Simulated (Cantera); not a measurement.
A closed system holds: 1 mol HMDSO, a varied amount of N₂O, 3.7 mol NO, equilibrated at 0.158 Torr.

Equilibrium computed with Cantera from the NASA thermochemical tables; the gas is ideal and each condensed phase is pure. Candidate condensed phases: C, C₆H₆, C₇H₈, C₈H₁₈, H₂O, Si, SiC, SiO₂, Si₂N₂O, Si₃N₄; 151 gas species. The feed counts by its element totals alone. Mutual solubility and eutectic melting of coexisting phases are not modelled. The tables hold silica as quartz up to 1696 K and as liquid above; real silica turns to tridymite and cristobalite and melts near 1996 K. Equilibrium is a limit: real reactors are often held back by kinetics, nucleation or transport.

Stable condensed phases, one row left out:

```
T in °C \ n(N₂O) in mol
         1.4 1.8 2.4 3.2 4.2 5.6 7.4 9.8
   1302    A   A   A   A   B   B   B   B
   1202    C   C   C   D   B   B   B   B
   1152    C   C   D   E   E   B   B   B
   1102    C   C   E   E   E   B   B   B
   1052    C   F   E   E   E   B   B   B
   1002    G   G   E   E   E   B   B   B
    952    G   G   E   E   E   B   B   B
    902    G   G   E   E   E   B   B   B
    852    G   G   E   E   E   B   B   B
    802    H   H   H   H   E   B   B   B
    752    I   I   I   I   I   B   B   B
    702    I   I   I   I   I   B   B   B
    652    I   I   I   I   I   B   B   B
```

A: SiC; B: SiO₂; C: SiC + Si₂N₂O; D: Si₂N₂O; E: SiO₂ + Si₂N₂O; F: C + SiC + Si₂N₂O; G: C + Si₂N₂O; H: C + SiO₂ + Si₂N₂O; I: C + SiO₂.

Task: Give the row for 1252 °C.

Result: 1.4: SiC; 1.8: SiC; 2.4: SiC; 3.2: SiC; 4.2: SiO₂; 5.6: SiO₂; 7.4: SiO₂; 9.8: SiO₂.
